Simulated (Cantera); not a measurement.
A freely propagating, adiabatic, planar premixed flame of 4.79 % C2H4, 20.0 % O2, 75.2 % N2, equivalence ratio 0.72, unburnt at 500 K and 0.250 bar; multicomponent transport, grid criteria slope 0.08 and curve 0.16, no radiation.

Model: GRI-Mech 3.0 (53 species, 325 reactions), integrated in Cantera. GRI-Mech 3.0 was tuned for natural gas; its chemistry of ethylene as a main component is partial and can be far from experiment. Burning velocities carry a grid error of a few per cent, more on coarse grids.

### Question
Predict: laminar burning velocity; thermal thickness; peak x(C2H6); peak x(CH2O).

### Answer
| Property | Value |
|---|---|
| laminar burning velocity | 165 cm/s |
| thermal thickness | 1.06 mm |
| peak x(C2H6) | 0.000190 |
| peak x(CH2O) | 0.00123 |
